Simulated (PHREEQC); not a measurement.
Model water analysis in mmol/kgw, 40 °C, pH 4, pe 10.2:

```csv
constituent,mmol/kgw
Na,81.6
K,0.00711
Ca,1.85
Mg,32.6
Cl,5.95
S(6),67.1
Sr,1.28
Al,0.0759
```

Valence states are taken as typed.

Equilibrium calculation in PHREEQC: ion-association model, wateq4f.dat.

Precipitation was switched off in this run.

**Question.** Order these Al species by the share of Al that they hold, largest first: AlSO4+, Al+3, AlOH+2, Al(SO4)2-.

**Answer.** AlSO4+ (64 %), Al(SO4)2- (28 %), Al+3 (7.1 %), AlOH+2 (0.77 %)

The pH is 4.00 and the ionic strength 0.155 mol/kgw. The solution is supersaturated, for example in Celestite, so a real one may precipitate; this is no full list. Away from 25 °C the constants follow the database's enthalpies or fits; those with neither stay at their 25 °C values.
